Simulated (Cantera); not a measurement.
Standard-state values (1 bar) from the NASA 1993 polynomials, evaluated with Cantera. Values are per mole of reaction as written; species without (g) are pure solids or liquids, kept so even where they would boil at 1 bar.

7 O2(g) + 4 CrN = 2 Cr2O3 + 4 NO2(g)

```tsv
T (K)	ΔH° (kJ)	ΔS° (J/K)	ΔG° (kJ)	log10 K
1150	-1663.8	-469.5	-1123.9	51.05
1225	-1663.1	-468.9	-1088.8	46.42
1300	(withheld)	(withheld)	(withheld)	(withheld)
1375	-1661.7	-467.7	-1018.5	38.69
1450	-1661.0	-467.3	-983.4	35.43
1525	(withheld)	(withheld)	(withheld)	(withheld)
1600	-1659.7	-466.4	-913.4	29.82
1675	-1659.1	-466.1	-878.5	27.39
1750	-1658.6	-465.7	-843.5	25.18
1825	(withheld)	(withheld)	(withheld)	(withheld)
1900	-1657.6	-465.2	-773.7	21.27
```

### Question
Complete the blanks.

### Answer

- 1300, ΔH° (kJ): -1662.4
- 1300, ΔS° (J/K): -468.3
- 1300, ΔG° (kJ): -1053.6
- 1300, log10 K: 42.33
- 1525, ΔH° (kJ): -1660.3
- 1525, ΔS° (J/K): -466.8
- 1525, ΔG° (kJ): -948.4
- 1525, log10 K: 32.48
- 1825, ΔH° (kJ): -1658.0
- 1825, ΔS° (J/K): -465.5
- 1825, ΔG° (kJ): -808.6
- 1825, log10 K: 23.14
